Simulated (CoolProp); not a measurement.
Vapour-liquid equilibrium of R134a (1) + CF3OCH3 (HFE-143m) (2) at 316.9 K; x and y are mole fractions of (1).

The numbers come from the multi-fluid Helmholtz-energy mixture model, Tillner-Roth 1994 and Akasaka 2012; pair parameters Bell 2016 in CoolProp.

```csv
x,bubble pressure (MPa),y at the bubble point,dew pressure at overall composition x (MPa),liquid density (mol/L)
0.05,0.9713,0.058,0.9697,10.28
0.125,0.9872,0.142,0.9840,10.33
0.2,1.002,0.224,0.9980,10.39
0.275,1.017,0.303,1.012,?
0.35,1.030,0.380,1.025,10.50
0.425,1.043,0.455,1.038,10.56
0.5,1.055,0.529,1.051,10.62
0.575,1.067,0.601,1.063,10.69
0.65,?,0.673,1.074,10.75
0.725,1.088,0.744,?,10.82
0.8,1.098,0.814,1.096,10.89
0.875,1.108,?,1.107,10.96
0.95,?,0.954,1.116,11.03
```

### Question
Complete the blanks.

### Answer

- 0.275, liquid density (mol/L): 10.44
- 0.65, bubble pressure (MPa): 1.078
- 0.725, dew pressure at overall composition x (MPa): 1.086
- 0.875, y at the bubble point: 0.884
- 0.95, bubble pressure (MPa): 1.117

No azeotrope shows between x = 0.05 and 0.95.

The pair parameters rest on a limited set of measurements; away from them the model extrapolates.
